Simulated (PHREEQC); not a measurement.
NH3 is added in steps, without added water, to 1 kg of water holding 0.013 mol HF, 0.001 mol NH4HF2, 1.4e-05 mol H4SiO4 and 3.9e-05 mol HCl, at 20 °C. Oxygen alone is held at its pressure in air (log pO2 = -0.68). No CO2 enters from the air. The run lets SiO2(a) precipitate or redissolve, and no other solid.

Base run: PHREEQC, ion-association model, wateq4f.dat. Each further column changes one thing. The table gives H4SiO4 (mol/kgw).

```json
[
 {"NH3 added (mol)": "0", "base": "1.26e-10", "0.00067 mol/kgw K2SO4 added": "1.20e-10", "NH4HF2 from 0.001 to 0.0015 mol/kgw": "?", "H4SiO4 from 1.4e-05 to 2.1e-05 mol/kgw": "1.92e-10", "no solid may form": "1.26e-10"},
 {"NH3 added (mol)": "0.002312", "base": "1.05e-10", "0.00067 mol/kgw K2SO4 added": "?", "NH4HF2 from 0.001 to 0.0015 mol/kgw": "?", "H4SiO4 from 1.4e-05 to 2.1e-05 mol/kgw": "1.59e-10", "no solid may form": "1.05e-10"},
 {"NH3 added (mol)": "0.006938", "base": "1.88e-10", "0.00067 mol/kgw K2SO4 added": "1.87e-10", "NH4HF2 from 0.001 to 0.0015 mol/kgw": "1.27e-10", "H4SiO4 from 1.4e-05 to 2.1e-05 mol/kgw": "2.88e-10", "no solid may form": "1.88e-10"},
 {"NH3 added (mol)": "0.00925", "base": "5.38e-10", "0.00067 mol/kgw K2SO4 added": "5.36e-10", "NH4HF2 from 0.001 to 0.0015 mol/kgw": "3.28e-10", "H4SiO4 from 1.4e-05 to 2.1e-05 mol/kgw": "8.28e-10", "no solid may form": "5.38e-10"},
 {"NH3 added (mol)": "0.01388", "base": "1.29e-5", "0.00067 mol/kgw K2SO4 added": "1.29e-5", "NH4HF2 from 0.001 to 0.0015 mol/kgw": "7.31e-7", "H4SiO4 from 1.4e-05 to 2.1e-05 mol/kgw": "1.95e-5", "no solid may form": "1.29e-5"},
 {"NH3 added (mol)": "0.01619", "base": "1.33e-5", "0.00067 mol/kgw K2SO4 added": "1.32e-5", "NH4HF2 from 0.001 to 0.0015 mol/kgw": "1.34e-5", "H4SiO4 from 1.4e-05 to 2.1e-05 mol/kgw": "1.99e-5", "no solid may form": "1.33e-5"},
 {"NH3 added (mol)": "0.02081", "base": "1.19e-5", "0.00067 mol/kgw K2SO4 added": "1.18e-5", "NH4HF2 from 0.001 to 0.0015 mol/kgw": "1.21e-5", "H4SiO4 from 1.4e-05 to 2.1e-05 mol/kgw": "1.78e-5", "no solid may form": "1.19e-5"},
 {"NH3 added (mol)": "0.02312", "base": "1.13e-5", "0.00067 mol/kgw K2SO4 added": "1.13e-5", "NH4HF2 from 0.001 to 0.0015 mol/kgw": "1.15e-5", "H4SiO4 from 1.4e-05 to 2.1e-05 mol/kgw": "1.69e-5", "no solid may form": "1.13e-5"},
 {"NH3 added (mol)": "0.02775", "base": "1.03e-5", "0.00067 mol/kgw K2SO4 added": "1.02e-5", "NH4HF2 from 0.001 to 0.0015 mol/kgw": "1.05e-5", "H4SiO4 from 1.4e-05 to 2.1e-05 mol/kgw": "1.54e-5", "no solid may form": "1.03e-5"},
 {"NH3 added (mol)": "0.03006", "base": "9.85e-6", "0.00067 mol/kgw K2SO4 added": "9.80e-6", "NH4HF2 from 0.001 to 0.0015 mol/kgw": "?", "H4SiO4 from 1.4e-05 to 2.1e-05 mol/kgw": "1.48e-5", "no solid may form": "9.85e-6"},
 {"NH3 added (mol)": "0.03469", "base": "9.07e-6", "0.00067 mol/kgw K2SO4 added": "9.02e-6", "NH4HF2 from 0.001 to 0.0015 mol/kgw": "?", "H4SiO4 from 1.4e-05 to 2.1e-05 mol/kgw": "1.36e-5", "no solid may form": "9.07e-6"},
 {"NH3 added (mol)": "0.037", "base": "8.73e-6", "0.00067 mol/kgw K2SO4 added": "8.67e-6", "NH4HF2 from 0.001 to 0.0015 mol/kgw": "?", "H4SiO4 from 1.4e-05 to 2.1e-05 mol/kgw": "1.31e-5", "no solid may form": "8.73e-6"}
]
```

Question: Some entries are withheld; supply them.

Answer: 
- 0, NH4HF2 from 0.001 to 0.0015 mol/kgw: 8.43e-11
- 0.002312, 0.00067 mol/kgw K2SO4 added: 1.02e-10
- 0.002312, NH4HF2 from 0.001 to 0.0015 mol/kgw: 7.19e-11
- 0.03006, NH4HF2 from 0.001 to 0.0015 mol/kgw: 1.01e-5
- 0.03469, NH4HF2 from 0.001 to 0.0015 mol/kgw: 9.33e-6
- 0.037, NH4HF2 from 0.001 to 0.0015 mol/kgw: 8.99e-6

SiF6-2 is the database's only silicon fluoride.
